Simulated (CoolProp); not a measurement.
A single-stage vapour-compression cycle with the fluid: evaporating at 215.15 K (dew point), condensing at 244.15 K (bubble point), superheat 2 K, subcooling 8 K, compressor efficiency 0.7, no pressure losses. The same conditions are run with several fluids, on thermodynamics alone (safety and materials aside).

Values from CoolProp's reference Helmholtz-energy equation of state of each fluid (R407C: Lemmon 2003; CH3F (R41): Lemmon 2006; CHF3 (R23): Penoncello 2003; CH2F2 (R32): Tillner-Roth 1997; R1123: Akasaka 2020; R1234yf: Lemmon 2022). Blends and air are pseudo-pure fits.

```json
[
 {"fluid": "R407C", "cooling COP": "3.78", "pressure ratio": "6.22", "discharge temperature (K)": "299.7", "refrigerating effect (kJ/kg)": "?", "volumetric capacity (kJ/m³)": "349"},
 {"fluid": "CH3F (R41)", "cooling COP": "?", "pressure ratio": "3.07", "discharge temperature (K)": "302.8", "refrigerating effect (kJ/kg)": "415", "volumetric capacity (kJ/m³)": "2340"},
 {"fluid": "CHF3 (R23)", "cooling COP": "4.66", "pressure ratio": "3.06", "discharge temperature (K)": "283.8", "refrigerating effect (kJ/kg)": "192", "volumetric capacity (kJ/m³)": "2780"},
 {"fluid": "CH2F2 (R32)", "cooling COP": "4.70", "pressure ratio": "3.93", "discharge temperature (K)": "314.5", "refrigerating effect (kJ/kg)": "357", "volumetric capacity (kJ/m³)": "770"},
 {"fluid": "R1123", "cooling COP": "4.83", "pressure ratio": "3.49", "discharge temperature (K)": "275.9", "refrigerating effect (kJ/kg)": "197", "volumetric capacity (kJ/m³)": "1110"},
 {"fluid": "R1234yf", "cooling COP": "4.92", "pressure ratio": "?", "discharge temperature (K)": "264.2", "refrigerating effect (kJ/kg)": "172", "volumetric capacity (kJ/m³)": "262"}
]
```

Some entries are withheld; supply them.


- R407C, refrigerating effect (kJ/kg): 229
- CH3F (R41), cooling COP: 4.65
- R1234yf, pressure ratio: 4.36
